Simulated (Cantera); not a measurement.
Cantera with NASA thermochemical tables; ideal gases at 1 bar, condensed phases pure. Values are per mole of reaction as written; species without (g) are pure solids or liquids, kept so even where they would boil at 1 bar.

3 O2(g) + 3 K2CO3 + C6H6(g) ⇌ 9 CO(g) + 6 KOH, with ΔH° = -175.2 kJ and ΔS° = 902.0 J/K at 300 K.

**Question.** How far is the shortcut ΔG° ≈ ΔH°(300 K) − T·ΔS°(300 K) from the full temperature-dependent value at 1373, 1473, 1573, 1673, 1773, 1873 K?

**Answer.** 
```
T (K)  shortcut (kJ)  full (kJ)  difference (kJ)  difference in log10 K  condensed phases
-----  -------------  ---------  ---------------  ---------------------  ----------------
1373         -1413.6    -1573.3            159.7                  -6.08  K2CO3(l), KOH(l)
1473         -1503.8    -1672.9            169.1                  -6.00  K2CO3(l), KOH(l)
1573         -1594.0    -1771.4            177.4                  -5.89  K2CO3(l), KOH(l)
1673         -1684.2    -1868.8            184.7                  -5.77  K2CO3(l), KOH(l)
1773         -1774.4    -1965.3            190.9                  -5.62  K2CO3(l), KOH(l)
1873         -1864.6    -2060.8            196.2                  -5.47  K2CO3(l), KOH(l)
```
The shortcut ignores heat capacities and the phase changes listed.
